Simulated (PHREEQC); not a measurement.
A made-up water analysis in mg/L, 25 °C, pH 7.27, pe 13:

| constituent | mg/L |
|---|---|
| Na | 66.6 |
| K | 1.16 |
| Ca | 23.1 |
| Mg | 33.4 |
| Cl | 41.1 |
| S(6) as SO4 | 2.15 |
| Alkalinity as HCO3 | 357 |
| O(0) (dissolved oxygen) | 0.139 |
| Br | 9.6 |
| Ba | 2.75 |
| B | 0.0187 |

Na is adjusted to close the charge balance.
Valence states are taken as typed.

The numbers come from PHREEQC with the ion-association model, wateq4f.dat.

Precipitation was switched off in this run.

Problem. Order these C species by the share of C that they hold, largest first: NaHCO3, CO2, CaHCO3+, HCO3-, MgHCO3+.

Solution. HCO3- (89 %), CO2 (9.7 %), MgHCO3+ (0.93 %), CaHCO3+ (0.42 %), NaHCO3 (0.13 %)

The pH is 7.27 and the ionic strength 0.00896 mol/kgw. Saturation is exceeded, for instance for Barite; the values hold only as long as no solid forms.
